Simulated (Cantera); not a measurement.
A perfectly stirred reactor is fed with C2H6 : O2 : N2 = 1 : 4.38 : 16.4 (molar parts), equivalence ratio 0.80, at 1.70 bar; it is adiabatic with a 725 K inlet, and is followed from long to short residence time, starting on the burning branch (τ in s: 0.22, 0.09, 0.037, 0.015, 0.0063, 0.0026, 0.0011, 0.00044, 0.00018, 7.4e-05, 3e-05, 1.2e-05).

Cantera simulation using GRI-Mech 3.0 (53 species, 325 reactions); the numbers are that mechanism's predictions, not measurements.

Question: What does this change do: pressure from 1.70 bar to 0.770 bar?

Answer: 
| quantity | before | after |
|---|---|---|
| blow-out, bracketed by the residence times tried | burning at 30.0 µs, out at 12.0 µs | burning at 74.0 µs, out at 30.0 µs |
| x(C2H6) at τ = 0.220 s | 4.02e-8 | 7.29e-8 |
| x(O2) at τ = 0.220 s | 0.0379 | 0.0389 |
| x(CH2CO) at τ = 0.220 s | 2.72e-8 | 5.27e-8 |
| x(OH) at τ = 0.220 s | 0.00510 | 0.00596 |
| x(HCO) at τ = 0.220 s | 4.85e-9 | 1.05e-8 |
| x(C2H6) at τ = 1.10 ms | 5.98e-6 | 1.02e-5 |
| x(O2) at τ = 1.10 ms | 0.0443 | 0.0474 |
| x(CH2CO) at τ = 1.10 ms | 5.67e-6 | 8.38e-6 |
| x(OH) at τ = 1.10 ms | 0.00856 | 0.0103 |
| x(HCO) at τ = 1.10 ms | 8.86e-7 | 1.96e-6 |

Question: What does this change do: pressure from 1.70 bar to 9.50 bar?

Answer: 
| quantity | before | after |
|---|---|---|
| blow-out, bracketed by the residence times tried | burning at 30.0 µs, out at 12.0 µs | burning at 12.0 µs, the shortest tried |
| x(C2H6) at τ = 0.220 s | 4.02e-8 | 1.19e-8 |
| x(O2) at τ = 0.220 s | 0.0379 | 0.0366 |
| x(CH2CO) at τ = 0.220 s | 2.72e-8 | 7.77e-9 |
| x(OH) at τ = 0.220 s | 0.00510 | 0.00359 |
| x(HCO) at τ = 0.220 s | 4.85e-9 | 1.11e-9 |
| x(C2H6) at τ = 1.10 ms | 5.98e-6 | 2.06e-6 |
| x(O2) at τ = 1.10 ms | 0.0443 | 0.0402 |
| x(CH2CO) at τ = 1.10 ms | 5.67e-6 | 1.66e-6 |
| x(OH) at τ = 1.10 ms | 0.00856 | 0.00452 |
| x(HCO) at τ = 1.10 ms | 8.86e-7 | 1.52e-7 |
